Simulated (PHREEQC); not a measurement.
PHREEQC input (ion-association model, wateq4f.dat):

```
SOLUTION_SPECIES
  PO4-3 + 3H+ = H3PO4  # constants of phreeqc.dat
    -log_k 21.721
    -delta_h -10.1 kJ
SOLUTION 1
  temp 25
  units mol/kgw
  pH 7 charge
  P 0.0055
  Na 0.0055
  S(6) 0.0063
  K 0.0063
  Si 0.0011
END
```

Output (species under 1e-12 mol/kgw left out):

```
Initial solution 1.

-----------------------------Solution composition------------------------------

	Elements           Molality       Moles

	K                 6.300e-03   6.300e-03
	Na                5.500e-03   5.500e-03
	P                 5.500e-03   5.500e-03
	S(6)              6.300e-03   6.300e-03
	Si                1.100e-03   1.100e-03

----------------------------Description of solution----------------------------

                                       pH  =   2.491      Charge balance
                                       pe  =   4.000
                        Activity of water  =   1.000
                 Ionic strength (mol/kgw)  =   2.027e-02
                       Mass of water (kg)  =   1.000e+00
                 Total alkalinity (eq/kg)  =  -6.300e-03
                       Temperature (°C)  =  25.00
                  Electrical balance (eq)  =   6.245e-17
 Percent error, 100*(Cat-|An|)/(Cat+|An|)  =   0.00
                               Iterations  =  10
                                  Total H  = 1.110341e+02
                                  Total O  = 5.555782e+01

----------------------------Distribution of species----------------------------

                                               Log       Log       Log    mole V
   Species          Molality    Activity  Molality  Activity     Gamma  cm³/mol

   H+              3.634e-03   3.231e-03    -2.440    -2.491    -0.051      0.00
   OH-             3.576e-12   3.097e-12   -11.447   -11.509    -0.062     (0)
   H2O             5.551e+01   9.995e-01     1.744    -0.000     0.000     18.07
K             6.300e-03
   K+              6.174e-03   5.352e-03    -2.209    -2.272    -0.062     (0)
   KSO4-           1.257e-04   1.100e-04    -3.901    -3.959    -0.058     (0)
   KHPO4-          7.799e-10   6.824e-10    -9.108    -9.166    -0.058     (0)
Na            5.500e-03
   Na+             5.421e-03   4.725e-03    -2.266    -2.326    -0.060     (0)
   NaSO4-          7.918e-05   6.928e-05    -4.101    -4.159    -0.058     (0)
   NaHPO4-         6.886e-10   6.025e-10    -9.162    -9.220    -0.058     (0)
P             5.500e-03
   H2PO4-          3.889e-03   3.403e-03    -2.410    -2.468    -0.058     (0)
   H3PO4           1.611e-03   1.619e-03    -2.793    -2.791     0.002     (0)
   HPO4-2          1.125e-07   6.540e-08    -6.949    -7.184    -0.235     (0)
   KHPO4-          7.799e-10   6.824e-10    -9.108    -9.166    -0.058     (0)
   NaHPO4-         6.886e-10   6.025e-10    -9.162    -9.220    -0.058     (0)
S(6)          6.300e-03
   SO4-2           5.040e-03   2.926e-03    -2.298    -2.534    -0.236     (0)
   HSO4-           1.055e-03   9.189e-04    -2.977    -3.037    -0.060     (0)
   KSO4-           1.257e-04   1.100e-04    -3.901    -3.959    -0.058     (0)
   NaSO4-          7.918e-05   6.928e-05    -4.101    -4.159    -0.058     (0)
Si            1.100e-03
   H4SiO4          1.100e-03   1.105e-03    -2.959    -2.957     0.002     (0)
   H3SiO4-         5.807e-11   5.044e-11   -10.236   -10.297    -0.061     (0)

------------------------------Saturation indices-------------------------------

  Phase               SI** log IAP   log K(298 K,   1 atm)

  Chalcedony        0.60     -2.96   -3.55  SiO2
  Cristobalite      0.63     -2.96   -3.59  SiO2
  H2(g)           -12.98    -16.13   -3.15  H2
  H2O(g)           -1.51     -0.00    1.51  H2O
  Mirabilite       -6.07     -7.19   -1.11  Na2SO4:10H2O
  O2(g)           -57.23    -60.12   -2.89  O2
  Quartz            1.02     -2.96   -3.98  SiO2
  Silicagel         0.06     -2.96   -3.02  SiO2
  SiO2(a)          -0.24     -2.96   -2.71  SiO2
  Thenardite       -7.01     -7.18   -0.18  Na2SO4

**For a gas, SI = log10(fugacity). Fugacity = pressure * phi / 1 atm.
  For ideal gases, phi = 1.
```

This is a speciation only: nothing precipitates in the calculation. The solution is supersaturated, for example in Quartz (slow to form), Chalcedony (slow to form), so a real one may precipitate; this is no full list. Complexes and solids missing from the database can't appear. H3PO4, which wateq4f.dat lacks, is added to it with the constant of phreeqc.dat. Rows of some solids may be left out of the saturation table. The pe isn't typed and stays at its default of 4, so the indices of metals, sulfur and redox gases mean little.
